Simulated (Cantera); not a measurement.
A Cantera script and what it prints.

```python
import numpy as np
import cantera as ct

gas_names = [...]  # 139 gases of nasa_gas.yaml made of C, H, N, O, Ti
cond_names = """
    C(gr) C6H6(L) C7H8(L) C8H18(L),n-octa H2O(s) H2O(L) Ti(a) Ti(b) Ti(L) TiC(s) TiC(L) TiN(s) TiN(L)
    TiO(a) TiO(b) TiO(L) TiO2(ru) TiO2(L) Ti2O3(a) Ti2O3(b) Ti2O3(L) Ti3O5(a) Ti3O5(b) Ti3O5(L) Ti4O7(s)
    Ti4O7(L)
""".split()


# ... load() reads the species with a 1 bar reference pressure and builds the phases ...
atoms = {
    'Ti(OiPr)4': {'Ti': 1, 'C': 12, 'H': 28, 'O': 4},
    'H2O': {'H': 2, 'O': 1},
    'N2': {'N': 2},
    'CH4': {'C': 1, 'H': 4},
}
top_T = {'C(gr)': 4500}  # K; cautious upper limits of use, not melting points


# ... equilibrate(T, P, feed) seeds the gas with the atoms and calls Mixture.equilibrate('TP', solver="vcs", rtol=1e-11, max_steps=5000) ...
results = []
feed = {'Ti(OiPr)4': 1, 'H2O': 0.4, 'N2': 43, 'CH4': 6.6}  # mol
T = 1823.15  # K
for P in [10, 32, 100, 320, 1000, 3200, 10000, 32000, 100000]:
    mix = equilibrate(T, P, feed)
    results.append((T, P, feed, dict(zip(mix.species_names, mix.species_moles))))

top = {s: max(r[3][s] / sum(r[3][g] for g in gas_names) for r in results) for s in gas_names}
cols = sorted((s for s in top if top[s] > 0.001), key=lambda s: -top[s])[:8]
seen = [c for c in cond_names if any(r[3].get(c, 0) > 1e-12 for r in results)]
print("log10 of partial pressures in bar; condensed amounts in mol")
print(f"{'P/Pa':>10s}" + "".join(f"{s[:9]:>10s}" for s in cols + seen))
for T, P, feed, n in results:
    ng = sum(n[g] for g in gas_names)
    print(f"{P:10.4g}" + "".join(f"{np.log10(max(n[s] / ng * P / 1e5, 1e-99)):10.3f}" for s in cols)
          + "".join(f"{n.get(c, 0):10.4g}" for c in seen))
```

Output:

```
log10 of partial pressures in bar; condensed amounts in mol
      P/Pa        N2        H2        CO         H       HCN     C(gr)    TiC(s)    TiN(s)
        10    -4.248    -4.457    -5.237    -5.591    -6.516     12.95         1         0
        32    -3.741    -3.943    -4.730    -5.334    -6.005     12.95         1         0
       100    -3.245    -3.443    -4.233    -5.084    -5.507     12.94         1         0
       320    -2.739    -2.935    -3.727    -4.830    -5.000     12.94         1         0
      1000    -2.243    -2.438    -3.232    -4.582    -4.504     12.94         1         0
      3200    -1.738    -1.932    -2.727    -4.329    -3.999     12.94         1         0
     1e+04    -1.243    -1.437    -2.232    -4.081    -3.503     12.94         1         0
   3.2e+04    -0.738    -0.931    -1.727    -3.828    -2.998     12.94         1         0
     1e+05    -0.245    -0.434    -1.229    -3.580    -2.503     13.94         0         1
```

Equilibrium computed with Cantera from the NASA thermochemical tables; the gas is ideal and each condensed phase is pure. The feed counts by its element totals alone. TiN, TiC: taken at fixed stoichiometry. Condensed phases not in the tables: solid solutions among these carbides, nitrides and lower oxides.
